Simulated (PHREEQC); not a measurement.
Part of a PHREEQC output (ion-association model, phreeqc.dat) (species under 1e-09 mol/kgw left out):

```
Initial solution 1.

-----------------------------Solution composition------------------------------

	Elements           Molality       Moles

	Cl                1.460e+00   1.460e+00
	Cu(2)             1.800e-01   1.800e-01
	K                 1.100e+00   1.100e+00
	N(5)              4.600e-01   4.600e-01

----------------------------Description of solution----------------------------

                                       pH  =   0.476      Charge balance
                                       pe  =   4.000
    Specific Conductance (µS/cm,  25°C)  = 206406
                        Density (g/cm³)  =   1.07804
                               Volume (L)  =   1.05303
                        Activity of water  =   0.939
                 Ionic strength (mol/kgw)  =   1.932e+00
                       Mass of water (kg)  =   1.000e+00
                 Total alkalinity (eq/kg)  =  -4.600e-01
                       Temperature (°C)  =  25.00
                  Electrical balance (eq)  =   2.123e-10
 Percent error, 100*(Cat-|An|)/(Cat+|An|)  =   0.00
                               Iterations  =  10
                                  Total H  = 1.114724e+02
                                  Total O  = 5.688622e+01

----------------------------Distribution of species----------------------------

                                               Log       Log       Log    mole V
   Species          Molality    Activity  Molality  Activity     Gamma  cm³/mol

   H+              4.600e-01   3.342e-01    -0.337    -0.476    -0.139      0.00
   H2O             5.551e+01   9.393e-01     1.744    -0.027     0.000     18.07
Cl            1.460e+00
   Cl-             1.371e+00   7.999e-01     0.137    -0.097    -0.234     19.27
   CuCl+           6.792e-02   3.812e-02    -1.168    -1.419    -0.251      3.70
   CuCl2           1.050e-02   1.638e-02    -1.979    -1.786     0.193     31.02
   CuCl3-          8.282e-05   4.648e-05    -4.082    -4.333    -0.251     (0)
   CuCl4-2         1.362e-06   1.864e-07    -5.866    -6.730    -0.864     (0)
Cu(2)         1.800e-01
   Cu+2            1.015e-01   1.771e-02    -0.994    -1.752    -0.758    -24.67
   CuCl+           6.792e-02   3.812e-02    -1.168    -1.419    -0.251      3.70
   CuCl2           1.050e-02   1.638e-02    -1.979    -1.786     0.193     31.02
   CuCl3-          8.282e-05   4.648e-05    -4.082    -4.333    -0.251     (0)
   CuCl4-2         1.362e-06   1.864e-07    -5.866    -6.730    -0.864     (0)
K             1.100e+00
   K+              1.100e+00   6.273e-01     0.041    -0.202    -0.244     10.30
N(5)          4.600e-01
   NO3-            4.600e-01   2.310e-01    -0.337    -0.636    -0.299     30.94

------------------------------Saturation indices-------------------------------

  Phase               SI** log IAP   log K(298 K,   1 atm)

  H2(g)            -9.00    -12.10   -3.10  H2
  H2O(g)           -1.53     -0.03    1.50  H2O
  O2(g)           -65.34    -68.23   -2.89  O2
  Sylvite          -1.20     -0.30    0.90  KCl

**For a gas, SI = log10(fugacity). Fugacity = pressure * phi / 1 atm.
  For ideal gases, phi = 1.
```

What share of the Cu does its main species hold, and what mean charge does dissolved Cu carry?

Cu+2 holds 56 % of the Cu; over all its species the charge per Cu is 1.50.

No solid was allowed to form. Ionic strength above about 0.7 mol/kgw puts this run outside the model's range. Rows of some solids may be left out of the saturation table. The pe isn't typed and stays at its default of 4, so the indices of metals, sulfur and redox gases mean little.
